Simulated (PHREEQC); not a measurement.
**Metal-bearing waste water: speciation**

Solution (25 °C): 4.6 mmol/kgw CdCl2, 6.4 mmol/kgw CaCl2, 0.09 mmol/kgw H2SO4 and 2.7 mmol/kgw NaCl. Closed to the air; pH follows from the charge balance.

Model: ion-association model, phreeqc.dat, run in PHREEQC.

Each row changes one thing in this solution. No solid was allowed to form.

```tsv
case	pH	ionic strength (mol/kgw)	Cl- (mol/kgw)	CdCl+ (mol/kgw)	Cd+2 (mol/kgw)	CdCl2 (mol/kgw)	SI of Halite (NaCl)	SI of Cd(OH)2 (Cd(OH)2)
as made	3.81	0.0308	0.0221	0.00231	0.00213	0.000151	-5.94	-9.00
CaCl2 replaced by BaCl2 at the same molality	3.81	0.0307	0.0221	0.00231	0.00213	0.000151	-5.94	-9.00
0.0027 mol/kgw LiBr added	3.81	0.0332	0.0223	0.00213	0.00198	0.000139	-5.94	-9.04
CaCl2 from 0.0064 to 0.00576 mol/kgw	3.80	?	0.0209	0.00227	0.00218	0.000142	-5.96	-8.98
NaCl from 0.0027 to 0.00405 mol/kgw	3.81	0.0320	0.0234	0.00236	0.00207	0.000162	?	-9.01
H2SO4 from 9e-05 to 1.8e-05 mol/kgw	?	0.0306	0.0221	0.00232	0.00213	0.000152	-5.94	-7.60
CdCl2 from 0.0046 to 0.023 mol/kgw	3.82	0.0585	0.0443	0.0138	0.00754	?	-5.68	-8.50
diluted 10-fold with water	4.77	0.00345	0.00240	6.91e-5	0.000390	6.08e-7	-7.81	-7.63
```

**Question.** Fill in the missing entries.

**Answer.** 
- CaCl2 from 0.0064 to 0.00576 mol/kgw, ionic strength (mol/kgw): 0.0290
- NaCl from 0.0027 to 0.00405 mol/kgw, SI of Halite (NaCl): -5.74
- H2SO4 from 9e-05 to 1.8e-05 mol/kgw, pH: 4.50
- CdCl2 from 0.0046 to 0.023 mol/kgw, CdCl2 (mol/kgw): 0.00164

Species that the database lacks are ignored. Some of these states are supersaturated (in Barite, for instance).
